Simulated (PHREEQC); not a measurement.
PHREEQC input (ion-association model, phreeqc.dat):

```
SOLUTION 1
  temp 10
  units mol/kgw
  pH 7 charge
  B 0.022
  F 0.088
  Cu(2) 0.011
  N(5) 1.8
  Cl 0.1
  Na 0.1
END
```

Output:

```
Initial solution 1.

-----------------------------Solution composition------------------------------

	Elements           Molality       Moles

	B                 2.200e-02   2.200e-02
	Cl                1.000e-01   1.000e-01
	Cu(2)             1.100e-02   1.100e-02
	F                 8.800e-02   8.800e-02
	N(5)              1.800e+00   1.800e+00
	Na                1.000e-01   1.000e-01

----------------------------Description of solution----------------------------

                                       pH  =  -0.119      Charge balance
                                       pe  =   4.000
    Specific Conductance (µS/cm,  10°C)  = 285099
                        Density (g/cm³)  =   1.06379
                               Volume (L)  =   1.05473
                        Activity of water  =   0.935
                 Ionic strength (mol/kgw)  =   1.930e+00
                       Mass of water (kg)  =   1.000e+00
                 Total alkalinity (eq/kg)  =  -1.866e+00
                       Temperature (°C)  =  10.00
                  Electrical balance (eq)  =   7.467e-13
 Percent error, 100*(Cat-|An|)/(Cat+|An|)  =   0.00
                               Iterations  =  11
                                  Total H  = 1.128268e+02
                                  Total O  = 6.091339e+01

----------------------------Distribution of species----------------------------

                                               Log       Log       Log    mole V
   Species          Molality    Activity  Molality  Activity     Gamma  cm³/mol

   H+              1.798e+00   1.314e+00     0.255     0.119    -0.136      0.00
   OH-             3.875e-15   2.093e-15   -14.412   -14.679    -0.267     -1.80
   H2O             5.551e+01   9.347e-01     1.744    -0.029     0.000     18.02
B             2.200e-02
   BF4-            1.938e-02   1.932e-02    -1.713    -1.714    -0.001     (0)
   H3BO3           2.264e-03   3.531e-03    -2.645    -2.452     0.193     37.81
   BF3OH-          3.425e-04   3.416e-04    -3.465    -3.467    -0.001     (0)
   BF2(OH)2-       1.720e-05   1.716e-05    -4.764    -4.766    -0.001     (0)
   BF(OH)3-        1.156e-08   1.153e-08    -7.937    -7.938    -0.001     (0)
   H2BO3-          1.163e-12   1.159e-12   -11.935   -11.936    -0.001     (0)
Cl            1.000e-01
   Cl-             9.975e-02   5.891e-02    -1.001    -1.230    -0.229     18.55
   CuCl+           2.498e-04   1.418e-04    -3.602    -3.848    -0.246      8.00
   CuCl2           2.424e-06   3.781e-06    -5.615    -5.422     0.193      8.95
   CuCl3-          1.052e-09   5.974e-10    -8.978    -9.224    -0.246     (0)
   CuCl4-2         8.607e-13   1.224e-13   -12.065   -12.912    -0.847     (0)
Cu(2)         1.100e-02
   Cu+2            1.075e-02   1.938e-03    -1.969    -2.713    -0.744    -24.88
   CuCl+           2.498e-04   1.418e-04    -3.602    -3.848    -0.246      8.00
   CuCl2           2.424e-06   3.781e-06    -5.615    -5.422     0.193      8.95
   CuF+            2.960e-07   2.952e-07    -6.529    -6.530    -0.001     (0)
   CuCl3-          1.052e-09   5.974e-10    -8.978    -9.224    -0.246     (0)
   CuOH+           2.429e-11   1.379e-11   -10.615   -10.861    -0.246     (0)
   CuCl4-2         8.607e-13   1.224e-13   -12.065   -12.912    -0.847     (0)
   Cu2(OH)2+2      1.753e-17   1.734e-17   -16.756   -16.761    -0.005     (0)
   Cu(OH)2         1.314e-17   2.049e-17   -16.881   -16.688     0.193     (0)
   Cu(OH)3-        8.810e-31   8.786e-31   -30.055   -30.056    -0.001     (0)
   Cu(OH)4-2       0.000e+00   0.000e+00   -42.899   -42.904    -0.005     (0)
F             8.800e-02
   BF4-            1.938e-02   1.932e-02    -1.713    -1.714    -0.001     (0)
   HF              9.414e-03   1.468e-02    -2.026    -1.833     0.193     11.64
   BF3OH-          3.425e-04   3.416e-04    -3.465    -3.467    -0.001     (0)
   F-              1.792e-05   9.677e-06    -4.747    -5.014    -0.267     -0.58
   BF2(OH)2-       1.720e-05   1.716e-05    -4.764    -4.766    -0.001     (0)
   HF2-            4.726e-07   4.713e-07    -6.325    -6.327    -0.001     22.20
   CuF+            2.960e-07   2.952e-07    -6.529    -6.530    -0.001     (0)
   NaF             2.939e-07   4.584e-07    -6.532    -6.339     0.193      6.55
   BF(OH)3-        1.156e-08   1.153e-08    -7.937    -7.938    -0.001     (0)
H(0)          1.834e-11
   H2              9.169e-12   1.430e-11   -11.038   -10.845     0.193     28.63
N(5)          1.800e+00
   NO3-            1.800e+00   9.164e-01     0.255    -0.038    -0.293     29.28
Na            1.000e-01
   Na+             1.000e-01   8.231e-02    -1.000    -1.085    -0.085     -0.59
   NaF             2.939e-07   4.584e-07    -6.532    -6.339     0.193      6.55
   NaOH            1.105e-26   1.723e-26   -25.957   -25.764     0.193     (0)
O(0)          0.000e+00
   O2              0.000e+00   0.000e+00   -76.040   -75.847     0.193     28.95

------------------------------Saturation indices-------------------------------

  Phase               SI** log IAP   log K(283 K,   1 atm)

  H2(g)            -7.79    -10.84   -3.05  H2
  H2O(g)           -1.94     -0.03    1.91  H2O
  Halite           -3.87     -2.31    1.56  NaCl
  O2(g)           -73.08    -75.85   -2.77  O2

**For a gas, SI = log10(fugacity). Fugacity = pressure * phi / 1 atm.
  For ideal gases, phi = 1.
```

This is a speciation only: nothing precipitates in the calculation. Caution: at this ionic strength the ion-association model is outside its range; a Pitzer model would be the better tool where its parameters exist. Species that the database lacks are ignored. At this temperature some constants are extrapolated from 25 °C, and those without enthalpy data are left unchanged. Real BF4- forms and hydrolyses slowly; the run takes it at equilibrium. Rows of some solids may be left out of the saturation table. The pe isn't typed and stays at its default of 4, so the indices of metals, sulfur and redox gases mean little. Solids whose constants lack an enthalpy keep their 25 °C log K in the table.
